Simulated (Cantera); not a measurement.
Cantera with NASA thermochemical tables; ideal gases at 1 bar, condensed phases pure. Values are per mole of reaction as written; species without (g) are pure solids or liquids, kept so even where they would boil at 1 bar.

Between 773 and 1023 K, where is each reaction favourable under standard conditions?
- 8 TiCl3(g) + Ti4O7 ⇌ 12 TiCl2 + 7 O(g)


- 8 TiCl3(g) + Ti4O7 ⇌ 12 TiCl2 + 7 O(g): ΔG° is 3665 kJ at 773 K and 3760 kJ at 1023 K; it stays positive (K < 1). ΔH° is 3400 kJ and ΔS° -352 J/K at 1023 K.
